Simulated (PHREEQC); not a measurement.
KOH is added in steps, without added water, to 1 kg of water holding 1.6 mmol/kgw HF, 0.55 mmol/kgw (NH4)2SiF6, 1.4 mmol/kgw H3PO4 and 0.092 mmol/kgw HCl, at 25 °C. Oxygen is held at 0.21 atm. CO2 from the air is kept out. Solids allowed: SiO2(a). Others were left out.

Base run: PHREEQC, ion-association model, wateq4f.dat. Each further column changes one thing. The table gives H4SiO4 (mol/kgw).

```tsv
KOH added (mol)	base	HCl from 9.2e-05 to 0.00046 mol/kgw	HCl from 9.2e-05 to 0.00092 mol/kgw	(NH4)2SiF6 from 0.00055 to 0.000275 mol/kgw	no solid may form
0	0.000170	0.000172	0.000174	0.000126	0.000170
0.003	0.000273	0.000239	0.000208	0.000210	0.000273
0.0055	0.000550	0.000549	0.000502	0.000270	0.000550
0.0085	0.000100	0.000190	0.000339	9.17e-6	0.000100
0.0115	1.22e-5	1.37e-5	1.64e-5	3.74e-6	1.22e-5
0.0145	6.13e-6	6.54e-6	7.13e-6	2.29e-6	6.13e-6
0.017	4.26e-6	4.47e-6	4.75e-6	1.71e-6	4.26e-6
0.02	3.08e-6	3.19e-6	3.34e-6	1.29e-6	3.08e-6
```

H3PO4, which wateq4f.dat lacks, is added to it with the constant of phreeqc.dat. SiF6-2 is the database's only silicon fluoride.
